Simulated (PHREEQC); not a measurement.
Make-up at 20 °C: 0.00115 mol HF, 0.005 mol (CH3)4NF and 0.016 mol (NH4)2SiF6 per kg of water. Closed to the air; pH follows from the charge balance.

Computed with PHREEQC (ion-association model, phreeqc.dat).

Give the saturation index SI = log(IAP/K) of Chalcedony (SiO2), SiO2(a) (SiO2), Quartz (SiO2), before anything precipitates. Which could form?

Chalcedony -0.25; SiO2(a) -1.11; Quartz +0.19. Supersaturated: Quartz. (pH 3.64.)

(CH3)4N+ isn't in the database: it is added as a free cation with an ion size of 4 Å. SiF6-2 is the database's only silicon fluoride.

A positive SI says that a solid can form, not how fast.
